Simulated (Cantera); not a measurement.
Source: NASA polynomial tables (part measured, part estimated), evaluated in Cantera. Values are per mole of reaction as written; species without (g) are pure solids or liquids, kept so even where they would boil at 1 bar. NbO: taken at fixed stoichiometry.

3 NbO2(g) ⇌ NbO + Nb2O5, with ΔH° = -1719.1 kJ and ΔS° = -635.1 J/K at 300 K.

How far is the shortcut ΔG° ≈ ΔH°(300 K) − T·ΔS°(300 K) from the full temperature-dependent value at 498, 548, 598, 648, 698 K?


```csv
T (K),shortcut (kJ),full (kJ),difference (kJ),difference in log10 K
498,-1402.9,-1405.3,2.4,-0.25
548,-1371.1,-1374.8,3.7,-0.35
598,-1339.4,-1344.5,5.2,-0.45
648,-1307.6,-1314.5,6.9,-0.56
698,-1275.8,-1284.7,8.8,-0.66
```
The shortcut ignores the heat-capacity change of the reaction.
